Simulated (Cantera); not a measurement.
Mixture: C₂H₄ : O₂ : N₂ = 1 : 3.41 : 12.8 (molar parts), at 720000 Pa, adiabatic and at constant pressure. Ignition delay is the time to a rise of 400 K.

Detailed kinetics in Cantera: GRI-Mech 3.0 (53 species, 325 reactions). GRI-Mech 3.0 was tuned for natural gas; its chemistry of ethylene as a main component is partial and can be far from experiment.

### Question
At T0 = 1298 K, what is the delay, and which 6 reactions control it most (d ln τ / d ln k, from doubling and halving each rate constant)?

### Answer
The delay is 89.3 µs.
```tsv
reaction	d ln τ / d ln k	faster rate
H + O2 <=> O + OH	-1.40	shortens it
C2H3 + O2 <=> CH2CHO + O	-1.34	shortens it
C2H3 + O2 <=> CH2O + HCO	1.19	lengthens it
C2H4 + O <=> CH2CHO + H	-0.97	shortens it
C2H4 + O <=> CH3 + HCO	0.94	lengthens it
H + O2 + N2 <=> HO2 + N2	0.61	lengthens it
```
